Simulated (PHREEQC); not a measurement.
H3PO4 is added in steps, without added water, to 1 kg of water holding 0.01 mol/kgw NH4HS, 0.00013 mol/kgw Na2SiF6 and 0.00063 mol/kgw KHF2, at 25 °C. No oxygen is let in. The system is closed to CO2. Solids allowed: SiO2(a). Others were left out.

Base run: PHREEQC, ion-association model, wateq4f.dat. Each further column changes one thing. The table gives pH.

```tsv
H3PO4 added (mol)	base	diluted 2-fold with water	NH4HS replaced by H2S at the same molality	no solid may form
0	7.68	7.69	3.42	7.68
0.001625	7.12	6.81	___	7.12
0.00325	6.79	6.19	2.69	6.79
0.004875	6.50	3.80	2.54	6.50
0.0065	6.17	3.09	2.45	6.17
0.008125	5.59	2.82	2.37	5.59
0.00975	3.70	2.66	2.31	3.70
0.01137	3.20	___	2.26	3.20
0.013	2.95	___	___	2.95
```

Task: What belongs in the gaps?

Result: 
- 0.001625, NH4HS replaced by H2S at the same molality: 2.92
- 0.01137, diluted 2-fold with water: 2.55
- 0.013, diluted 2-fold with water: 2.47
- 0.013, NH4HS replaced by H2S at the same molality: 2.22

The polysulfide entries of wateq4f.dat were taken out for this run. H3PO4, which wateq4f.dat lacks, is added to it with the constant of phreeqc.dat. SiF6-2 is the database's only silicon fluoride.
